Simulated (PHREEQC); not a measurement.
PHREEQC input (ion-association model, wateq4f.dat):

```
SOLUTION 1
  temp 25
  units mmol/kgw
  pH 7 charge
  F 11
  N(5) 78
  Cu(2) 39
END
```

Output (species under 1e-10 mol/kgw left out):

```
Initial solution 1.

-----------------------------Solution composition------------------------------

	Elements           Molality       Moles

	Cu(2)             3.900e-02   3.900e-02
	F                 1.100e-02   1.100e-02
	N(5)              7.800e-02   7.800e-02

----------------------------Description of solution----------------------------

                                       pH  =   2.574      Charge balance
                                       pe  =   4.000
                        Activity of water  =   0.998
                 Ionic strength (mol/kgw)  =   1.190e-01
                       Mass of water (kg)  =   1.000e+00
                 Total alkalinity (eq/kg)  =  -1.100e-02
                       Temperature (°C)  =  25.00
                  Electrical balance (eq)  =   6.066e-17
 Percent error, 100*(Cat-|An|)/(Cat+|An|)  =   0.00
                               Iterations  =  10
                                  Total H  = 1.110234e+02
                                  Total O  = 5.574022e+01

----------------------------Distribution of species----------------------------

                                               Log       Log       Log    mole V
   Species          Molality    Activity  Molality  Activity     Gamma  cm³/mol

   H+              3.260e-03   2.667e-03    -2.487    -2.574    -0.087      0.00
   H2O             5.551e+01   9.978e-01     1.744    -0.001     0.000     18.07
Cu(2)         3.900e-02
   Cu+2            3.835e-02   1.462e-02    -1.416    -1.835    -0.419     (0)
   CuF+            6.532e-04   5.040e-04    -3.185    -3.298    -0.113     (0)
   CuOH+           7.226e-08   5.468e-08    -7.141    -7.262    -0.121     (0)
   Cu2(OH)2+2      3.690e-09   1.308e-09    -8.433    -8.883    -0.450     (0)
F             1.100e-02
   HF              7.375e-03   7.580e-03    -2.132    -2.120     0.012     (0)
   F-              2.533e-03   1.895e-03    -2.596    -2.722    -0.126     (0)
   CuF+            6.532e-04   5.040e-04    -3.185    -3.298    -0.113     (0)
   H2F2            1.457e-04   1.497e-04    -3.837    -3.825     0.012     (0)
   HF2-            7.366e-05   5.512e-05    -4.133    -4.259    -0.126     (0)
N(5)          7.800e-02
   NO3-            7.800e-02   5.765e-02    -1.108    -1.239    -0.131     (0)

------------------------------Saturation indices-------------------------------

  Phase               SI** log IAP   log K(298 K,   1 atm)

  Cu(OH)2          -5.33      3.31    8.64  Cu(OH)2
  Cu2(OH)3NO3      -6.43      2.81    9.24  Cu2(OH)3NO3
  CuF2             -6.66     -7.28   -0.62  CuF2
  CuF2:2H2O        -2.73     -7.28   -4.55  CuF2:2H2O
  H2(g)           -13.15    -16.30   -3.15  H2
  H2O(g)           -1.51     -0.00    1.51  H2O
  O2(g)           -56.89    -59.79   -2.89  O2
  Tenorite         -4.31      3.31    7.62  CuO

**For a gas, SI = log10(fugacity). Fugacity = pressure * phi / 1 atm.
  For ideal gases, phi = 1.
```

No solid was allowed to form. Species that the database lacks are ignored. Rows of some solids may be left out of the saturation table. The pe isn't typed and stays at its default of 4, so the indices of metals, sulfur and redox gases mean little.
